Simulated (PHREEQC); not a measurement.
PHREEQC input (ion-association model, phreeqc.dat):

```
SOLUTION 1
  temp 25
  units mmol/kgw
  pH 7 charge
  F 61
  N(-3) 1.4
  Si 9.7
  Cl 48
END
```

Output (species under 1e-12 mol/kgw left out):

```
Initial solution 1.

-----------------------------Solution composition------------------------------

	Elements           Molality       Moles

	Cl                4.800e-02   4.800e-02
	F                 6.100e-02   6.100e-02
	N(-3)             1.400e-03   1.400e-03
	Si                9.700e-03   9.700e-03

----------------------------Description of solution----------------------------

                                       pH  =   1.266      Charge balance
                                       pe  =   4.000
    Specific Conductance (µS/cm,  25°C)  = 22431
                        Density (g/cm³)  =   0.99890
                               Volume (L)  =   1.00438
                        Activity of water  =   0.998
                 Ionic strength (mol/kgw)  =   7.513e-02
                       Mass of water (kg)  =   1.000e+00
                 Total alkalinity (eq/kg)  =  -1.076e-01
                       Temperature (°C)  =  25.00
                  Electrical balance (eq)  =   1.873e-12
 Percent error, 100*(Cat-|An|)/(Cat+|An|)  =   0.00
                               Iterations  =  13
                                  Total H  = 1.110924e+02
                                  Total O  = 5.550899e+01

----------------------------Distribution of species----------------------------

                                               Log       Log       Log    mole V
   Species          Molality    Activity  Molality  Activity     Gamma  cm³/mol

   H+              6.472e-02   5.418e-02    -1.189    -1.266    -0.077      0.00
   H2O             5.551e+01   9.978e-01     1.744    -0.001     0.000     18.07
Cl            4.800e-02
   Cl-             4.800e-02   3.777e-02    -1.319    -1.423    -0.104     18.30
F             6.100e-02
   SiF6-2          9.006e-03   3.706e-03    -2.045    -2.431    -0.386     43.49
   HF              6.851e-03   6.971e-03    -2.164    -2.157     0.008     12.50
   F-              1.096e-04   8.579e-05    -3.960    -4.067    -0.106     -1.09
   HF2-            2.877e-06   2.295e-06    -5.541    -5.639    -0.098     22.29
N(-3)         1.400e-03
   NH4+            1.400e-03   1.077e-03    -2.854    -2.968    -0.114     18.15
   NH3             1.113e-11   1.132e-11   -10.954   -10.946     0.008     24.42
Si            9.700e-03
   SiF6-2          9.006e-03   3.706e-03    -2.045    -2.431    -0.386     43.49
   H4SiO4          6.944e-04   7.065e-04    -3.158    -3.151     0.008     52.08
   H3SiO4-         2.436e-12   1.923e-12   -11.613   -11.716    -0.103     28.20

------------------------------Saturation indices-------------------------------

  Phase               SI** log IAP   log K(298 K,   1 atm)

  Chalcedony        0.40     -3.15   -3.55  SiO2
  H2(g)           -10.58    -13.68   -3.10  H2
  H2O(g)           -1.50     -0.00    1.50  H2O
  NH3(g)          -12.74    -10.95    1.80  NH3
  O2(g)           -62.12    -65.02   -2.89  O2
  Quartz            0.83     -3.15   -3.98  SiO2
  SiO2(a)          -0.44     -3.15   -2.71  SiO2

**For a gas, SI = log10(fugacity). Fugacity = pressure * phi / 1 atm.
  For ideal gases, phi = 1.
```

No solid was allowed to form. The solution is supersaturated, for example in Quartz (slow to form), Chalcedony (slow to form), so a real one may precipitate; this is no full list. Species that the database lacks are ignored. SiF6-2 is the database's only silicon fluoride. Rows of some solids may be left out of the saturation table. The pe isn't typed and stays at its default of 4, so the indices of metals, sulfur and redox gases mean little. The printed conductance leaves out ions that have no diffusion coefficient in the database.
